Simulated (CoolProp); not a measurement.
A single-stage vapour-compression cycle with the fluid: evaporating at 314.15 K (dew point), condensing at 347.15 K (bubble point), superheat 10 K, subcooling 0 K, compressor efficiency 0.75, no pressure losses. The same conditions are run with several fluids, on thermodynamics alone (safety and materials aside).

Model: reference Helmholtz-energy equation of state of each fluid (R1234ze(Z): Akasaka 2019; methanol: de Reuck 1993; R1234ze(E): Thol 2016; hydrogen sulfide: Lemmon 2006; CF3OCH3 (HFE-143m): Akasaka 2012; dimethyl carbonate: Zhou 2011), in CoolProp.

| fluid | cooling COP | pressure ratio | discharge temperature (K) | refrigerating effect (kJ/kg) | volumetric capacity (kJ/m³) |
|---|---|---|---|---|---|
| R1234ze(Z) | 6.10 | 2.48 | 361.2 | 160 | 2220 |
| methanol | 6.41 | 3.92 | 429.3 | 1080 | 487 |
| R1234ze(E) | 5.44 | 2.24 | 359.3 | 114 | 4490 |
| hydrogen sulfide | 5.11 | 1.94 | 395.9 | 307 | 14300 |
| CF3OCH3 (HFE-143m) | 5.36 | 2.18 | 360.9 | 120 | 4870 |
| dimethyl carbonate | 6.55 | 3.75 | 367.1 | 359 | 190 |
